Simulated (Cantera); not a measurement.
Cantera run, input and output.

```python
import numpy as np
import cantera as ct

gas = ct.Solution("gri30.yaml")


def delay(T, t_max=10):
    gas.TPX = T, 900000, {'C2H4': 1, 'O2': 5.88, 'N2': 22.1}
    reactor = ct.IdealGasConstPressureReactor(gas, clone=False)
    net = ct.ReactorNet([reactor])
    net.rtol, net.atol = 1e-8, 1e-16
    while net.time < t_max:
        t_old, T_old = net.time, reactor.T
        net.step()
        if reactor.T > T + 400:  # ignition: a rise of 400 K
            return t_old + (T + 400 - T_old) / (reactor.T - T_old) * (net.time - t_old)
    return np.nan


taus = []
for T in [1073, 1148, 1223, 1298, 1373, 1448, 1523, 1598, 1673, 1748]:
    taus.append(delay(T))
    print(f"T0 = {T:6g} K   tau = {taus[-1]:.4e} s")
```

It prints:

```
T0 =   1073 K   tau = 2.0788e-02 s
T0 =   1148 K   tau = 3.3875e-03 s
T0 =   1223 K   tau = 5.3381e-04 s
T0 =   1298 K   tau = 1.0310e-04 s
T0 =   1373 K   tau = 2.6029e-05 s
T0 =   1448 K   tau = 1.1243e-05 s
T0 =   1523 K   tau = 6.5700e-06 s
T0 =   1598 K   tau = 4.4127e-06 s
T0 =   1673 K   tau = 3.2068e-06 s
T0 =   1748 K   tau = 2.4516e-06 s
```

Cantera simulation using GRI-Mech 3.0 (53 species, 325 reactions); the numbers are that mechanism's predictions, not measurements. GRI-Mech 3.0 was tuned for natural gas; its chemistry of ethylene as a main component is partial and can be far from experiment.
